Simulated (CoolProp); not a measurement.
A single-stage vapour-compression cycle with the fluid: evaporating at 273.15 K (dew point), condensing at 320.15 K (bubble point), superheat 2 K, subcooling 2 K, compressor efficiency 0.7, no pressure losses. The same conditions are run with several fluids, on thermodynamics alone (safety and materials aside).

Computed with CoolProp (reference Helmholtz-energy equation of state of each fluid (R1132(E): Akasaka 2024; 1-butene: Lemmon 2005; R1233zd(E): Akasaka 2022; propane: Lemmon 2009; n-pentane: Thol 2019; sulfur dioxide: Gao 2016)).

```
fluid           cooling COP  pressure ratio  discharge temperature (K)  refrigerating effect (kJ/kg)  volumetric capacity (kJ/m³)
--------------  -----------  --------------  -------------------------  ----------------------------  ---------------------------
R1132(E)               2.95            3.45                      352.3                           168                         4450
1-butene               3.38               …                      336.8                             …                          947
R1233zd(E)             3.43            5.54                          …                           151                          428
propane                3.12            3.38                      337.9                             …                         2630
n-pentane              3.41            5.93                          …                           284                          223
sulfur dioxide         3.43               …                      421.5                           319                         1440
```

### Question
Fill in the missing entries.

### Answer

- 1-butene, pressure ratio: 4.28
- 1-butene, refrigerating effect (kJ/kg): 285
- R1233zd(E), discharge temperature (K): 335.6
- propane, refrigerating effect (kJ/kg): 257
- n-pentane, discharge temperature (K): 327.7
- sulfur dioxide, pressure ratio: 4.97
